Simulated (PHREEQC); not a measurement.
Dissolve 1.1 mol NaCl, 0.033 mol Na2SO4 and 0.76 mol LiCl per kg of water at 20 °C. Closed to the air; pH follows from the charge balance.

Equilibrium calculation in PHREEQC: Pitzer model, pitzer.dat.

Q: Give the saturation index SI = log(IAP/K) of Mirabilite (Na2SO4:10H2O), Halite (NaCl), Thenardite (Na2SO4), before anything precipitates. Which could form?

A: Mirabilite -1.81; Halite -1.55; Thenardite -2.69. All of them are undersaturated.

A positive SI says that a solid can form, not how fast.
